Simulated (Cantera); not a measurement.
Predominance diagram of Al at 1600 K against the partial pressures of O2 and N2 (log10, bar). Cantera with NASA thermochemical tables; ideal gases at 1 bar, condensed phases pure. Candidates: Al(l), AlN(s), Al2O3(s). Only these pure phases compete in this equilibrium. 

```
log p(N2) \ log p(O2)
        columns: -26, -24.8, -23.5, -22.3, -21, -19.8, -18.6, -17.3, -16.1, -14.9, -13.6, -12.4, -11.1, -9.9, -8.7, -7.4, -6.2, -5, -3.7, -2.5, -1.2, 0
      1  A A A A A A A B B B B B B B B B B B B B B B
   -0.1  A A A A A A B B B B B B B B B B B B B B B B
   -1.2  A A A A A B B B B B B B B B B B B B B B B B
   -2.2  A A A A A B B B B B B B B B B B B B B B B B
   -3.3  A A A A B B B B B B B B B B B B B B B B B B
   -4.4  A A A A B B B B B B B B B B B B B B B B B B
   -5.5  A A A B B B B B B B B B B B B B B B B B B B
   -6.6  A A B B B B B B B B B B B B B B B B B B B B
   -7.7  A A B B B B B B B B B B B B B B B B B B B B
   -8.8  A B B B B B B B B B B B B B B B B B B B B B
   -9.8  C B B B B B B B B B B B B B B B B B B B B B
  -10.9  C B B B B B B B B B B B B B B B B B B B B B
    -12  C B B B B B B B B B B B B B B B B B B B B B
```

A: AlN(s); B: Al2O3(s); C: Al(l).
